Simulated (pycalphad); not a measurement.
An equivalent pycalphad script:

```python
from pycalphad import Database, equilibrium, calculate, variables as v
import numpy as np
db = Database('COST507.tdb')
comps = ['TI', 'MN', 'SI', 'FE', 'VA']
phases = ['ALPHA_TIMN', 'BCC_B2', 'BETA_TIMN', 'CBCC_A12', 'CUB_A13', 'DIAMOND_A4', 'FCC_A1', 'FE2SI', 'FE5SI3', 'FESI', 'FESI2_H', 'FESI2_L', 'FETI', 'HCP_A3', 'LAVES_C14', 'LIQUID', 'MN11SI19', 'MN3SI', 'MN3TI', 'MN4TI', 'MN5SI3', 'MN6SI', 'MN9SI2', 'MNSI', 'SI2TI', 'SI3TI5', 'SI4TI5', 'SITI', 'SITI3']
eq = equilibrium(db, comps, phases, {v.X('MN'): 0.0094, v.X('SI'): 0.0106, v.X('FE'): 0.0024, v.T: np.arange(2250, 499, -75), v.P: 101325, v.N: 1}, output=['HM', 'SM'])
```

Computed with pycalphad from the COST 507 light-alloy database (1999), at 1 atm. These are 1990s assessments: newer ones move some temperatures and phases. Not assessed as a whole: an extrapolation from subsystems, which can miss ternary compounds. Phase fractions are per mole of atoms. Diffusion is slow at the low end, where real alloys seldom reach equilibrium.

Results at three of the temperatures:

```
T = 2100.00 K, P = 101325 Pa, N = 1 mol of atoms
G = -139996 J/mol, H = 75117 J/mol, S = 102.44 J/(mol K)  (SER reference)
chemical potentials (J/mol): Ti -136545, Mn -225248, Si -349244, Fe -287604
phase             fraction      x(Ti)      x(Mn)      x(Si)      x(Fe)
LIQUID              1.0000     0.9776     0.0094     0.0106     0.0024
```

```
T = 1725.00 K, P = 101325 Pa, N = 1 mol of atoms
G = -104227 J/mol, H = 45897 J/mol, S = 87.03 J/(mol K)  (SER reference)
chemical potentials (J/mol): Ti -101452, Mn -164985, Si -281443, Fe -213973
phase             fraction      x(Ti)      x(Mn)      x(Si)      x(Fe)
BCC_A2              1.0000     0.9776     0.0094     0.0106     0.0024
```

```
T = 525.00 K, P = 101325 Pa, N = 1 mol of atoms
G = -20259 J/mol, H = 3781 J/mol, S = 45.79 J/(mol K)  (SER reference)
chemical potentials (J/mol): Ti -17983, Mn -33088, Si -209669, Fe -60614
phase             fraction      x(Ti)      x(Mn)      x(Si)      x(Fe)
HCP_A3              0.9491     0.9974   0.000146     0.0024   1.45e-06
SITI3               0.0331     0.7500       none     0.2500       none
LAVES_C14           0.0178     0.3444     0.5207       none     0.1349
```

Changes of the phase set, refined by bisection:

```csv
T (°C),phases above,phases below
1632.5,LIQUID,BCC_A2 + LIQUID
1501.5,BCC_A2 + LIQUID,BCC_A2
841.2,BCC_A2,BCC_A2 + HCP_A3
838.7,BCC_A2 + HCP_A3,BCC_A2 + HCP_A3 + SITI3
509.5,BCC_A2 + HCP_A3 + SITI3,BCC_A2 + HCP_A3 + LAVES_C14 + SITI3
508.9,BCC_A2 + HCP_A3 + LAVES_C14 + SITI3,HCP_A3 + LAVES_C14 + SITI3
```

Database names, with the compositions (at.%) that they take in these runs: SITI3: Ti 75 Si 25; LAVES_C14: Mn 47-52 Ti 34-38 Fe 13-15. BCC_A2 is bcc; HCP_A3 is hcp. An entry "none" or "no" means that the model of the phase leaves that element out.
